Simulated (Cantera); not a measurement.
Input (Python, Cantera) and output of one run.

```python
import numpy as np
import cantera as ct

gas_names = """
    O2 Br2
""".split()
cond_names = """
    Mg(cr) MgBr2(s) MgO(s)
""".split()


def load(file, names, dense=False):
    # The tables refer to 1 bar. Condensed volumes are neglected.
    table = {s.name: s for s in ct.Species.list_from_file(file)}
    out = []
    for n in names:
        d = dict(table[n].input_data)
        d["thermo"] = dict(d["thermo"], **{"reference-pressure": 1e5})
        if dense:
            d["equation-of-state"] = {"model": "constant-volume", "density": "1e6 g/cm^3"}
        out.append(ct.Species.from_dict(d))
    return out


species = {s.name: s for s in load("nasa_gas.yaml", gas_names) + load("nasa_condensed.yaml", cond_names)}
T = 900
g = {n: (s.thermo.h(T) - T * s.thermo.s(T)) / (ct.gas_constant * T * np.log(10)) for n, s in species.items()}
valid = cond_names  # the entries whose range holds T


def stable(la, lb):
    # potentials (over RT ln 10) of the two non-metals from log10 p(O2) and log10 p(Br2) in bar
    mu = {}
    mu["O"] = (g["O2"] + la) / 2
    mu["Br"] = (g["Br2"] + lb) / 2
    cost = {}
    for n in valid:
        c = species[n].composition
        cost[n] = (g[n] - sum(c.get(e, 0) * m for e, m in mu.items())) / c["Mg"]
    return min(cost, key=cost.get)


results = []
for lb in [0, -2, -4, -6, -8, -10, -12, -14, -16, -18, -20, -22, -24, -26]:
    row = [stable(la, lb) for la in [-18, -16.6, -15.2, -13.8, -12.5, -11.1, -9.7, -8.3, -6.9, -5.5, -4.2, -2.8, -1.4, 0]]
    results.append(row)
    print(f"{lb:6.1f}  " + " ".join(f"{valid.index(n):x}" for n in row))
print("key: " + ", ".join(f"{i:x} {n}" for i, n in enumerate(valid)))
```

It prints:

```
   0.0  1 1 1 1 1 1 2 2 2 2 2 2 2 2
  -2.0  1 1 1 2 2 2 2 2 2 2 2 2 2 2
  -4.0  2 2 2 2 2 2 2 2 2 2 2 2 2 2
  -6.0  2 2 2 2 2 2 2 2 2 2 2 2 2 2
  -8.0  2 2 2 2 2 2 2 2 2 2 2 2 2 2
 -10.0  2 2 2 2 2 2 2 2 2 2 2 2 2 2
 -12.0  2 2 2 2 2 2 2 2 2 2 2 2 2 2
 -14.0  2 2 2 2 2 2 2 2 2 2 2 2 2 2
 -16.0  2 2 2 2 2 2 2 2 2 2 2 2 2 2
 -18.0  2 2 2 2 2 2 2 2 2 2 2 2 2 2
 -20.0  2 2 2 2 2 2 2 2 2 2 2 2 2 2
 -22.0  2 2 2 2 2 2 2 2 2 2 2 2 2 2
 -24.0  2 2 2 2 2 2 2 2 2 2 2 2 2 2
 -26.0  2 2 2 2 2 2 2 2 2 2 2 2 2 2
key: 0 Mg(cr), 1 MgBr2(s), 2 MgO(s)
```

Source: NASA polynomial tables (part measured, part estimated), evaluated in Cantera. Not in the tables: oxide halides.
